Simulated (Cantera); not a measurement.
A freely propagating, adiabatic, planar premixed flame of 7.75 % C₂H₄, 19.4 % O₂, 72.9 % N₂, equivalence ratio 1.2, unburnt at 675 K and 1000000 Pa; mixture-averaged transport, grid criteria slope 0.08 and curve 0.16, no radiation.

Cantera simulation using GRI-Mech 3.0 (53 species, 325 reactions); the numbers are that mechanism's predictions, not measurements. GRI-Mech 3.0 was tuned for natural gas; its chemistry of ethylene as a main component is partial and can be far from experiment. Burning velocities carry a grid error of a few per cent, more on coarse grids.

Predict: laminar burning velocity; thermal thickness; peak x(CH₂); peak x(OH); peak x(C₂H).


- laminar burning velocity: 232 cm/s
- thermal thickness: 0.0264 mm
- peak x(CH₂): 0.000144
- peak x(OH): 0.00980
- peak x(C₂H): 1.82e-5
